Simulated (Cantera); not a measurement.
A Cantera script and what it prints.

```python
import numpy as np
import cantera as ct

gas_names = """
    C CCL CCL2 CCL3 CCL4 CH CHCL CHCL3 CH2 CH2CL2 CH3 CH3CL CH4 C2 C2CL2 C2CL4 C2CL6 C2H C2HCL
    C2H2,acetylene C2H2,vinylidene C2H3,vinyl C2H4 C2H5 C2H6 C3 C3H3,propargyl C3H4,allene C3H4,propyne
    C3H4,cyclo- C3H5,allyl C3H6,propylene C3H6,cyclo- C3H7,n-propyl C3H7,i-propyl C3H8 C4 C4H2
    C4H4,1,3-cyclo- C4H6,butadiene C4H6,2-butyne C4H6,cyclo- C4H8,1-butene C4H8,cis2-buten
    C4H8,tr2-butene C4H8,isobutene C4H8,cyclo- C4H9,n-butyl C4H9,i-butyl C4H9,s-butyl C4H9,t-butyl
    C4H10,isobutane C4H10,n-butane C5 C5H6,1,3cyclo- C5H8,cyclo- C5H10,1-pentene C5H10,cyclo-
    C5H11,pentyl C5H11,t-pentyl C5H12,n-pentane C5H12,i-pentane CH3C(CH3)2CH3 C6H2 C6H5,phenyl C6H6
    C6H10,cyclo- C6H12,1-hexene C6H12,cyclo- C6H13,n-hexyl C7H7,benzyl C7H8 C7H14,1-heptene
    C7H15,n-heptyl C7H16,n-heptane C8H8,styrene C8H10,ethylbenz C8H16,1-octene C8H17,n-octyl
    C8H18,isooctane C8H18,n-octane C9H19,n-nonyl C10H8,naphthale C10H21,n-decyl C12H9,o-bipheny
    C12H10,bipheny CL CL2 H HCL H2 Si SiC SiC2 SiC4H12 SiCL SiCL2 SiCL3 SiCL4 SiH SiHCL3 SiH2 SiH2CL2
    SiH3 SiH3CL SiH4 Si2 Si2C Si3
""".split()
cond_names = """
    C(gr) C6H6(L) C7H8(L) C8H18(L),n-octa Si(cr) Si(L) SiC(b)
""".split()


def load(file, names, dense=False):
    # The tables refer to 1 bar. Condensed volumes are neglected.
    table = {s.name: s for s in ct.Species.list_from_file(file)}
    out = []
    for n in names:
        d = dict(table[n].input_data)
        d["thermo"] = dict(d["thermo"], **{"reference-pressure": 1e5})
        if dense:
            d["equation-of-state"] = {"model": "constant-volume", "density": "1e6 g/cm^3"}
        out.append(ct.Species.from_dict(d))
    return out


gas = ct.Solution(thermo="ideal-gas", species=load("nasa_gas.yaml", gas_names))
cond = {s.name: ct.Solution(thermo="fixed-stoichiometry", species=[s], name=s.name)
        for s in load("nasa_condensed.yaml", cond_names, dense=True)}
atoms = {
    '(CH3)2SiCl2': {'C': 2, 'H': 6, 'Si': 1, 'CL': 2},
    'C2H4': {'C': 2, 'H': 4},
    'H2': {'H': 2},
}
top_T = {'C(gr)': 4500, 'SiC(b)': 3050}  # K; cautious upper limits of use, not melting points


def equilibrate(T, P, feed):
    n = {}
    for name, mol in feed.items():
        for a, k in atoms[name].items():
            n[a] = n.get(a, 0.0) + k * mol
    gas.TPX = T, P, n
    mass = sum(n.values()) * gas.mean_molecular_weight
    gas.equilibrate("TP")
    valid = [c for c in cond.values() if c.min_temp <= T <= top_T.get(c.name, c.max_temp)]
    mix = ct.Mixture([(gas, mass / gas.mean_molecular_weight)] + [(c, 0.0) for c in valid])
    mix.T, mix.P = T, P
    mix.equilibrate("TP", solver="vcs", rtol=1e-11, max_steps=5000)
    return mix


results = []
feed = {'(CH3)2SiCl2': 1, 'C2H4': 0.72, 'H2': 720}  # mol
P = 1333.22  # Pa
for T in [1175, 1275, 1375, 1475, 1575, 1675, 1775, 1875, 1975, 2075, 2175]:
    mix = equilibrate(T, P, feed)
    results.append((T, P, feed, dict(zip(mix.species_names, mix.species_moles))))

top = {s: max(r[3][s] / sum(r[3][g] for g in gas_names) for r in results) for s in gas_names}
cols = sorted((s for s in top if top[s] > 1e-05), key=lambda s: -top[s])[:8]
seen = [c for c in cond_names if any(r[3].get(c, 0) > 1e-12 for r in results)]
print("log10 of partial pressures in bar; condensed amounts in mol")
print(f"{'T/K':>10s}" + "".join(f"{s[:9]:>10s}" for s in cols + seen))
for T, P, feed, n in results:
    ng = sum(n[g] for g in gas_names)
    print(f"{T:10.4g}" + "".join(f"{np.log10(max(n[s] / ng * P / 1e5, 1e-99)):10.3f}" for s in cols)
          + "".join(f"{n.get(c, 0):10.4g}" for c in seen))
```

It prints:

```
log10 of partial pressures in bar; condensed amounts in mol
       T/K        H2         H       HCL C2H2,acet        Si       CH4      SiC2        CL     C(gr)    SiC(b)
      1175    -1.876    -7.850    -4.435    -9.072   -15.112    -5.471   -19.426   -10.467     2.256         1
      1275    -1.876    -7.071    -4.435    -8.292   -13.301    -5.786   -17.049    -9.700      2.35         1
      1375    -1.876    -6.403    -4.435    -7.626   -11.755    -6.056   -15.022    -9.044      2.39    0.9999
      1475    -1.876    -5.825    -4.435    -7.052   -10.421    -6.289   -13.273    -8.475     2.402    0.9999
      1575    -1.876    -5.320    -4.435    -6.552    -9.257    -6.493   -11.750    -7.978     2.392    0.9998
      1675    -1.877    -4.874    -4.435    -6.113    -8.234    -6.673   -10.412    -7.540     2.345    0.9992
      1775    -1.877    -4.477    -4.436    -5.724    -7.327    -6.832    -9.228    -7.150      2.23    0.9961
      1875    -1.879    -4.123    -4.438    -5.378    -6.518    -6.975    -8.172    -6.803     1.997    0.9788
      1975    -1.882    -3.805    -4.442    -5.069    -5.792    -7.107    -7.226    -6.491       1.6    0.8918
      2075    -1.887    -3.518    -4.448    -4.793    -5.137    -7.230    -6.374    -6.211     1.092    0.5063
      2175    -1.896    -3.260    -4.459    -4.548    -4.829    -7.349    -5.888    -5.959    0.1035         0
```

Method: chemical equilibrium by Gibbs-energy minimisation in Cantera with the NASA 1993 tables (ideal gas, pure condensed phases). The feed counts by its element totals alone. Gases not in the tables: Si2H6 and higher silanes.
